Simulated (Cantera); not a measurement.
A Cantera script and what it prints.

```python
import numpy as np
import cantera as ct

gas_names = """
    C CF CF2 CF3 CF4 CH CHF3 CH2 CH2F2 CH3 CH3F CH4 C2 C2F2 C2F4 C2H C2HF C2H2,acetylene C2H2,vinylidene
    C2H3,vinyl C2H4 C2H5 C2H6 C3 C3H3,propargyl C3H4,allene C3H4,propyne C3H4,cyclo- C3H5,allyl
    C3H6,propylene C3H6,cyclo- C3H7,n-propyl C3H7,i-propyl C3H8 C4 C4H2 C4H4,1,3-cyclo- C4H6,butadiene
    C4H6,2-butyne C4H6,cyclo- C4H8,1-butene C4H8,cis2-buten C4H8,tr2-butene C4H8,isobutene C4H8,cyclo-
    C4H9,n-butyl C4H9,i-butyl C4H9,s-butyl C4H9,t-butyl C4H10,isobutane C4H10,n-butane C5 C5H6,1,3cyclo-
    C5H8,cyclo- C5H10,1-pentene C5H10,cyclo- C5H11,pentyl C5H11,t-pentyl C5H12,n-pentane C5H12,i-pentane
    CH3C(CH3)2CH3 C6H2 C6H5,phenyl C6H6 C6H10,cyclo- C6H12,1-hexene C6H12,cyclo- C6H13,n-hexyl
    C7H7,benzyl C7H8 C7H14,1-heptene C7H15,n-heptyl C7H16,n-heptane C8H8,styrene C8H10,ethylbenz
    C8H16,1-octene C8H17,n-octyl C8H18,isooctane C8H18,n-octane C9H19,n-nonyl C10H8,naphthale
    C10H21,n-decyl C12H9,o-bipheny C12H10,bipheny F F2 H HF H2 H2F2 H3F3 H4F4 H5F5 H6F6 H7F7
""".split()
cond_names = """
    C(gr) C6H6(L) C7H8(L) C8H18(L),n-octa
""".split()


def load(file, names, dense=False):
    # The tables refer to 1 bar. Condensed volumes are neglected.
    table = {s.name: s for s in ct.Species.list_from_file(file)}
    out = []
    for n in names:
        d = dict(table[n].input_data)
        d["thermo"] = dict(d["thermo"], **{"reference-pressure": 1e5})
        if dense:
            d["equation-of-state"] = {"model": "constant-volume", "density": "1e6 g/cm^3"}
        out.append(ct.Species.from_dict(d))
    return out


gas = ct.Solution(thermo="ideal-gas", species=load("nasa_gas.yaml", gas_names))
cond = {s.name: ct.Solution(thermo="fixed-stoichiometry", species=[s], name=s.name)
        for s in load("nasa_condensed.yaml", cond_names, dense=True)}
atoms = {
    'C2F6': {'C': 2, 'F': 6},
    'CH4': {'C': 1, 'H': 4},
    'H2': {'H': 2},
}
top_T = {'C(gr)': 4500}  # K; cautious upper limits of use, not melting points


def equilibrate(T, P, feed):
    n = {}
    for name, mol in feed.items():
        for a, k in atoms[name].items():
            n[a] = n.get(a, 0.0) + k * mol
    gas.TPX = T, P, n
    mass = sum(n.values()) * gas.mean_molecular_weight
    gas.equilibrate("TP")
    valid = [c for c in cond.values() if c.min_temp <= T <= top_T.get(c.name, c.max_temp)]
    mix = ct.Mixture([(gas, mass / gas.mean_molecular_weight)] + [(c, 0.0) for c in valid])
    mix.T, mix.P = T, P
    mix.equilibrate("TP", solver="vcs", rtol=1e-11, max_steps=5000)
    return mix


results = []
feed = {'C2F6': 1, 'CH4': 0.75, 'H2': 1.1}  # mol
P = 1333.22  # Pa
for T in [650, 850, 1050, 1250, 1450, 1650, 1850, 2050, 2250, 2450, 2650, 2850]:
    mix = equilibrate(T, P, feed)
    results.append((T, P, feed, dict(zip(mix.species_names, mix.species_moles))))
    x = sorted(zip(gas.X, gas.species_names), reverse=True)
    print(f"T = {T:g} K  P = {P:g} Pa  gas = {mix.phase_moles(0):.4g} mol")
    print("   x: " + "  ".join(f"{s} {v:.3e}" for v, s in x if v > 0.001))
    print("   condensed (mol): " + ("  ".join(f"{mix.phase(i).name} {mix.phase_moles(i):.4g}"
          for i in range(1, mix.n_phases) if mix.phase_moles(i) > 1e-12) or "none"))
```

Result:

```
T = 650 K  P = 1333.22 Pa  gas = 5.4 mol
   x: HF 9.630e-01  CF4 3.704e-02
   condensed (mol): C(gr) 2.55
T = 850 K  P = 1333.22 Pa  gas = 5.4 mol
   x: HF 9.630e-01  CF4 3.704e-02
   condensed (mol): C(gr) 2.55
T = 1050 K  P = 1333.22 Pa  gas = 5.4 mol
   x: HF 9.630e-01  CF4 3.704e-02
   condensed (mol): C(gr) 2.55
T = 1250 K  P = 1333.22 Pa  gas = 5.4 mol
   x: HF 9.630e-01  CF4 3.704e-02
   condensed (mol): C(gr) 2.55
T = 1450 K  P = 1333.22 Pa  gas = 5.4 mol
   x: HF 9.629e-01  CF4 3.701e-02
   condensed (mol): C(gr) 2.55
T = 1650 K  P = 1333.22 Pa  gas = 5.402 mol
   x: HF 9.625e-01  CF4 3.666e-02
   condensed (mol): C(gr) 2.549
T = 1850 K  P = 1333.22 Pa  gas = 5.424 mol
   x: HF 9.588e-01  CF4 3.374e-02  CF2 4.617e-03  F 2.631e-03
   condensed (mol): C(gr) 2.541
T = 2050 K  P = 1333.22 Pa  gas = 5.531 mol
   x: HF 9.401e-01  CF2 2.088e-02  CF4 2.085e-02  F 1.742e-02
   condensed (mol): C(gr) 2.515
T = 2250 K  P = 1333.22 Pa  gas = 5.746 mol
   x: HF 9.049e-01  F 5.673e-02  CF2 3.385e-02  CF4 3.141e-03
   condensed (mol): C(gr) 2.53
T = 2450 K  P = 1333.22 Pa  gas = 5.887 mol
   x: HF 8.828e-01  F 9.447e-02  CF2 1.933e-02  CF 2.636e-03
   condensed (mol): C(gr) 2.619
T = 2650 K  P = 1333.22 Pa  gas = 5.98 mol
   x: HF 8.657e-01  F 1.165e-01  CF2 7.628e-03  CF 5.869e-03  H 3.699e-03
   condensed (mol): C(gr) 2.662
T = 2850 K  P = 1333.22 Pa  gas = 6.144 mol
   x: HF 8.247e-01  F 1.343e-01  H 2.026e-02  CF 1.118e-02  C3 4.333e-03  CF2 3.159e-03
   condensed (mol): C(gr) 2.568
```

Method: chemical equilibrium by Gibbs-energy minimisation in Cantera with the NASA 1993 tables (ideal gas, pure condensed phases). The feed counts by its element totals alone. Condensed phases not in the tables: fluorocarbon polymer. Gases not in the tables: C2F6 and larger saturated fluorocarbons.
